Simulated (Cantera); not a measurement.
Reactions in the system C-Fe-S

Source: NASA polynomial tables (part measured, part estimated), evaluated in Cantera. Values are per mole of reaction as written; species without (g) are pure solids or liquids, kept so even where they would boil at 1 bar. FeS: taken at fixed stoichiometry.

Fe + CS2(g) ⇌ FeS2 + C

```json
[
 {"T (K)": "423", "ΔH° (kJ)": "-288.2", "ΔS° (J/K)": "-206.0", "ΔG° (kJ)": "-201.1", "log10 K": "24.83"},
 {"T (K)": "473", "ΔH° (kJ)": "-288.1", "ΔS° (J/K)": "-205.6", "ΔG° (kJ)": "-190.8", "log10 K": "21.07"},
 {"T (K)": "523", "ΔH° (kJ)": "-287.9", "ΔS° (J/K)": "-205.2", "ΔG° (kJ)": "-180.6", "log10 K": "18.03"},
 {"T (K)": "573", "ΔH° (kJ)": "-287.6", "ΔS° (J/K)": "-204.8", "ΔG° (kJ)": "-170.3", "log10 K": "15.52"},
 {"T (K)": "623", "ΔH° (kJ)": "-287.4", "ΔS° (J/K)": "-204.4", "ΔG° (kJ)": "-160.1", "log10 K": "13.42"},
 {"T (K)": "673", "ΔH° (kJ)": "-287.2", "ΔS° (J/K)": "-204.0", "ΔG° (kJ)": "-149.9", "log10 K": "11.63"},
 {"T (K)": "723", "ΔH° (kJ)": "-286.9", "ΔS° (J/K)": "-203.7", "ΔG° (kJ)": "-139.7", "log10 K": "10.09"},
 {"T (K)": "773", "ΔH° (kJ)": "-286.7", "ΔS° (J/K)": "-203.4", "ΔG° (kJ)": "-129.5", "log10 K": "8.75"},
 {"T (K)": "823", "ΔH° (kJ)": "-286.5", "ΔS° (J/K)": "-203.2", "ΔG° (kJ)": "-119.3", "log10 K": "7.57"},
 {"T (K)": "873", "ΔH° (kJ)": "-286.4", "ΔS° (J/K)": "-203.0", "ΔG° (kJ)": "-109.2", "log10 K": "6.53"},
 {"T (K)": "923", "ΔH° (kJ)": "-286.4", "ΔS° (J/K)": "-203.0", "ΔG° (kJ)": "-99.0", "log10 K": "5.60"}
]
```

FeS ⇌ S + Fe

```json
[
 {"T (K)": "423", "ΔH° (kJ)": "100.4", "ΔS° (J/K)": "-4.2", "ΔG° (kJ)": "102.1", "log10 K": "-12.61"},
 {"T (K)": "473", "ΔH° (kJ)": "100.2", "ΔS° (J/K)": "-4.6", "ΔG° (kJ)": "102.3", "log10 K": "-11.30"},
 {"T (K)": "523", "ΔH° (kJ)": "100.1", "ΔS° (J/K)": "-4.8", "ΔG° (kJ)": "102.6", "log10 K": "-10.25"},
 {"T (K)": "573", "ΔH° (kJ)": "100.0", "ΔS° (J/K)": "-5.0", "ΔG° (kJ)": "102.8", "log10 K": "-9.37"},
 {"T (K)": "623", "ΔH° (kJ)": "99.6", "ΔS° (J/K)": "-5.6", "ΔG° (kJ)": "103.1", "log10 K": "-8.64"},
 {"T (K)": "673", "ΔH° (kJ)": "99.8", "ΔS° (J/K)": "-5.2", "ΔG° (kJ)": "103.4", "log10 K": "-8.02"},
 {"T (K)": "723", "ΔH° (kJ)": "100.1", "ΔS° (J/K)": "-4.9", "ΔG° (kJ)": "103.6", "log10 K": "-7.49"},
 {"T (K)": "773", "ΔH° (kJ)": "100.4", "ΔS° (J/K)": "-4.5", "ΔG° (kJ)": "103.9", "log10 K": "-7.02"},
 {"T (K)": "823", "ΔH° (kJ)": "100.9", "ΔS° (J/K)": "-3.9", "ΔG° (kJ)": "104.1", "log10 K": "-6.60"},
 {"T (K)": "873", "ΔH° (kJ)": "101.5", "ΔS° (J/K)": "-3.1", "ΔG° (kJ)": "104.2", "log10 K": "-6.24"},
 {"T (K)": "923", "ΔH° (kJ)": "102.5", "ΔS° (J/K)": "-2.1", "ΔG° (kJ)": "104.4", "log10 K": "-5.91"}
]
```

2 FeS2 ⇌ 2 FeS + S2(g)

```json
[
 {"T (K)": "423", "ΔH° (kJ)": "276.0", "ΔS° (J/K)": "263.2", "ΔG° (kJ)": "164.7", "log10 K": "-20.34"},
 {"T (K)": "473", "ΔH° (kJ)": "277.9", "ΔS° (J/K)": "267.5", "ΔG° (kJ)": "151.4", "log10 K": "-16.72"},
 {"T (K)": "523", "ΔH° (kJ)": "279.7", "ΔS° (J/K)": "271.1", "ΔG° (kJ)": "138.0", "log10 K": "-13.78"},
 {"T (K)": "573", "ΔH° (kJ)": "281.4", "ΔS° (J/K)": "274.1", "ΔG° (kJ)": "124.3", "log10 K": "-11.33"},
 {"T (K)": "623", "ΔH° (kJ)": "283.2", "ΔS° (J/K)": "277.2", "ΔG° (kJ)": "110.5", "log10 K": "-9.27"},
 {"T (K)": "673", "ΔH° (kJ)": "283.6", "ΔS° (J/K)": "277.8", "ΔG° (kJ)": "96.6", "log10 K": "-7.50"},
 {"T (K)": "723", "ΔH° (kJ)": "283.8", "ΔS° (J/K)": "278.0", "ΔG° (kJ)": "82.8", "log10 K": "-5.98"},
 {"T (K)": "773", "ΔH° (kJ)": "283.8", "ΔS° (J/K)": "278.0", "ΔG° (kJ)": "68.8", "log10 K": "-4.65"},
 {"T (K)": "823", "ΔH° (kJ)": "283.6", "ΔS° (J/K)": "277.9", "ΔG° (kJ)": "54.9", "log10 K": "-3.49"},
 {"T (K)": "873", "ΔH° (kJ)": "283.4", "ΔS° (J/K)": "277.5", "ΔG° (kJ)": "41.1", "log10 K": "-2.46"},
 {"T (K)": "923", "ΔH° (kJ)": "283.0", "ΔS° (J/K)": "277.1", "ΔG° (kJ)": "27.2", "log10 K": "-1.54"}
]
```

FeS + S ⇌ FeS2

| T (K) | ΔH° (kJ) | ΔS° (J/K) | ΔG° (kJ) | log10 K |
|---|---|---|---|---|
| 423 | -77.2 | -58.5 | -52.5 | 6.48 |
| 473 | -79.3 | -63.1 | -49.4 | 5.46 |
| 523 | -81.3 | -67.2 | -46.2 | 4.61 |
| 573 | -83.2 | -70.7 | -42.7 | 3.89 |
| 623 | -85.0 | -73.7 | -39.1 | 3.28 |
| 673 | -86.0 | -75.2 | -35.4 | 2.75 |
| 723 | -86.7 | -76.2 | -31.6 | 2.28 |
| 773 | -87.3 | -77.0 | -27.8 | 1.88 |
| 823 | -87.9 | -77.7 | -23.9 | 1.52 |
| 873 | -88.5 | -78.4 | -20.0 | 1.20 |
| 923 | -89.1 | -79.1 | -16.1 | 0.91 |
